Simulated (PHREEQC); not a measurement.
Na2SO4 is added in steps, without added water, to 1 kg of water holding 0.058 mol/kgw NaAsO2 and 0.026 mol/kgw ZnSO4, at 20 °C. The system is closed to oxygen. No CO2 enters from the air. The run lets Zn(OH)2-e, Zn4(OH)6SO4, Arsenolite, Mirabilite, Goslarite precipitate or redissolve, and no other solid.

Base run: PHREEQC, ion-association model, wateq4f.dat. Each further column changes one thing. The table gives pH.

```tsv
Na2SO4 added (mol)	base	diluted 100-fold with water	NaAsO2 from 0.058 to 0.0116 mol/kgw	ZnSO4 left out	no solid may form
0	8.20	8.37	6.64	10.98	8.94
0.015	8.18	8.42	6.70	10.96	8.97
0.03	8.18	8.45	6.74	10.94	8.99
0.045	8.17	8.47	6.78	10.93	9.01
0.06	8.16	8.48	6.81	10.92	9.02
0.075	8.16	8.49	6.83	10.92	9.03
0.09	8.16	8.50	6.85	10.91	9.05
0.105	8.16	8.51	6.87	10.90	9.06
0.12	8.15	8.52	6.89	10.90	9.06
```

 In at least one series the solution becomes supersaturated in solids that the run did not let form, among them Zn(OH)2-e, Zn4(OH)6SO4. Solids allowed in the column 'ZnSO4 left out': Arsenolite, Mirabilite.
